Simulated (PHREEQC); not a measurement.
Na2CO3 is added in steps, without added water, to 1 kg of water holding 0.057 mol/kgw Na2HAsO4, 0.001 mol/kgw HCl and 5.9e-05 mol/kgw NaCl, at 55 °C. Oxygen is held at 0.21 atm. CO2 from the air is kept out. No solid was allowed to form.

Base run: PHREEQC, ion-association model, wateq4f.dat. Each further column changes one thing. The table gives NaCO3- (mol/kgw).

```tsv
Na2CO3 added (mol)	base	Davies equation for every ion	all activity coefficients set to 1
0	0	0	0
2.833e-05	2.41e-6	2.41e-6	6.90e-6
5.667e-05	4.89e-6	4.90e-6	?
8.5e-05	7.45e-6	7.47e-6	2.12e-5
0.0001133	1.01e-5	1.01e-5	2.85e-5
0.0001417	1.28e-5	1.28e-5	?
0.00017	1.56e-5	1.56e-5	?
```

Q: Fill in the missing entries.

A: 
- 5.667e-05, all activity coefficients set to 1: 1.40e-5
- 0.0001417, all activity coefficients set to 1: 3.61e-5
- 0.00017, all activity coefficients set to 1: 4.38e-5

Away from 25 °C the constants follow the database's enthalpies or fits; those with neither stay at their 25 °C values.
